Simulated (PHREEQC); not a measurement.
PHREEQC input (ion-association model, phreeqc.dat):

```
SOLUTION 1
  temp 25
  units mol/kgw
  pH 7 charge
  N(-3) 0.18
  Si 0.00069
  P 0.00048
  K 0.00144
END
```

Output (species under 1e-12 mol/kgw left out):

```
Initial solution 1.

-----------------------------Solution composition------------------------------

	Elements           Molality       Moles

	K                 1.440e-03   1.440e-03
	N(-3)             1.800e-01   1.800e-01
	P                 4.800e-04   4.800e-04
	Si                6.900e-04   6.900e-04

----------------------------Description of solution----------------------------

                                       pH  =  11.219      Charge balance
                                       pe  =   4.000
    Specific Conductance (µS/cm,  25°C)  = 631
                        Density (g/cm³)  =   0.99592
                               Volume (L)  =   1.00738
                        Activity of water  =   0.997
                 Ionic strength (mol/kgw)  =   4.048e-03
                       Mass of water (kg)  =   1.000e+00
                 Total alkalinity (eq/kg)  =   1.810e-01
                       Temperature (°C)  =  25.00
                  Electrical balance (eq)  =   6.712e-15
 Percent error, 100*(Cat-|An|)/(Cat+|An|)  =   0.00
                               Iterations  =  10
                                  Total H  = 1.115588e+02
                                  Total O  = 5.551269e+01

----------------------------Distribution of species----------------------------

                                               Log       Log       Log    mole V
   Species          Molality    Activity  Molality  Activity     Gamma  cm³/mol

   OH-             1.789e-03   1.669e-03    -2.747    -2.778    -0.030     -4.07
   H+              6.438e-12   6.046e-12   -11.191   -11.219    -0.027      0.00
   H2O             5.551e+01   9.969e-01     1.744    -0.001     0.000     18.07
K             1.440e-03
   K+              1.439e-03   1.342e-03    -2.842    -2.872    -0.030      9.04
   KHPO4-          9.252e-07   8.651e-07    -6.034    -6.063    -0.029     38.15
N(-3)         1.800e-01
   NH3             1.780e-01   1.781e-01    -0.750    -0.749     0.000     24.42
   NH4+            2.029e-03   1.890e-03    -2.693    -2.724    -0.031     17.99
P             4.800e-04
   HPO4-2          4.332e-04   3.305e-04    -3.363    -3.481    -0.118      6.83
   PO4-3           4.584e-05   2.464e-05    -4.339    -4.608    -0.270    -22.97
   KHPO4-          9.252e-07   8.651e-07    -6.034    -6.063    -0.029     38.15
   H2PO4-          3.442e-08   3.218e-08    -7.463    -7.492    -0.029     33.24
Si            6.900e-04
   H3SiO4-         6.559e-04   6.122e-04    -3.183    -3.213    -0.030     28.00
   H4SiO4          2.508e-05   2.510e-05    -4.601    -4.600     0.000     52.08
   H2SiO4-2        9.010e-06   6.888e-06    -5.045    -5.162    -0.117     (0)

------------------------------Saturation indices-------------------------------

  Phase               SI** log IAP   log K(298 K,   1 atm)

  Chalcedony       -1.05     -4.60   -3.55  SiO2
  H2(g)           -30.49    -33.59   -3.10  H2
  H2O(g)           -1.50     -0.00    1.50  H2O
  NH3(g)           -2.55     -0.75    1.80  NH3
  O2(g)           -22.32    -25.21   -2.89  O2
  Quartz           -0.62     -4.60   -3.98  SiO2
  SiO2(a)          -1.89     -4.60   -2.71  SiO2

**For a gas, SI = log10(fugacity). Fugacity = pressure * phi / 1 atm.
  For ideal gases, phi = 1.
```

Precipitation was switched off in this run. Complexes and solids missing from the database can't appear. Rows of some solids may be left out of the saturation table. The pe isn't typed and stays at its default of 4, so the indices of metals, sulfur and redox gases mean little. The printed conductance leaves out ions that have no diffusion coefficient in the database.
